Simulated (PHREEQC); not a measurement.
Model water analysis in mg/L, 25 °C, pH 2.57, pe 12.1:

| constituent | mg/L |
|---|---|
| Na | 95.3 |
| K | 2.93 |
| Ca | 125 |
| Mg | 47.9 |
| Cl | 30.5 |
| S(6) as SO4 | 1140 |
| Zn | 0.113 |
| Al | 53.7 |
| Ni | 3.63 |
| O(0) (dissolved oxygen) | 0.102 |
| Sr | 0.292 |
| Br | 1.32 |

Valence states are taken as typed.

Computed with PHREEQC (ion-association model, wateq4f.dat).

Question: Give the saturation index SI = log(IAP/K) of Morenosite (NiSO4:7H2O), Boehmite (AlOOH), Epsomite (MgSO4:7H2O), before anything precipitates. Which could form?

Answer: Morenosite -4.69; Boehmite -4.86; Epsomite -3.41. All of them are undersaturated. (pH 2.57.)
